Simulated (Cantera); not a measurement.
## Dilute partial oxidation

A perfectly stirred reactor is fed with C2H4 : O2 : N2 = 0.0061 : 0.0042 : 1 (molar parts), at 530000 Pa; it is held at 1425 K, and followed from long to short residence time.

Detailed kinetics in Cantera: GRI-Mech 3.0 (53 species, 325 reactions). GRI-Mech 3.0 was tuned for natural gas; its chemistry of ethylene as a main component is partial and can be far from experiment. GRI-Mech 3.0 stops at C3 and has no aromatics, soot or wall deposition, so with more carbon than oxygen in the feed, carbon stays in small species such as C2H2 where larger ones or solid carbon would form.

```tsv
τ (s)	x C2H4	x O2	x HO2	x C2H2	x H2	x NO	x O
12	6.75e-5	2.69e-5	3.83e-9	0.00307	0.00476	2.03e-9	7.71e-11
3.9	8.88e-5	5.41e-5	1.03e-8	0.00315	0.00453	3.65e-9	2.23e-10
1.3	0.000127	9.55e-5	2.56e-8	0.00321	0.00444	5.92e-9	6.21e-10
0.41	0.000195	0.000162	6.16e-8	0.00322	0.00439	9.57e-9	1.81e-9
0.13	0.000309	0.000264	1.36e-7	0.00319	0.00434	1.58e-8	5.19e-9
0.044	0.000481	0.000405	2.69e-7	0.00308	0.00427	2.65e-8	1.40e-8
0.014	0.000771	0.000622	5.14e-7	0.00288	0.00413	4.61e-8	3.98e-8
0.0046	0.00121	0.000929	9.22e-7	0.00256	0.00386	7.35e-8	1.09e-7
0.0015	0.00186	0.00137	1.62e-6	0.00210	0.00339	1.01e-7	2.89e-7
```
x: mole fraction; the columns are a selection and need not sum to one.
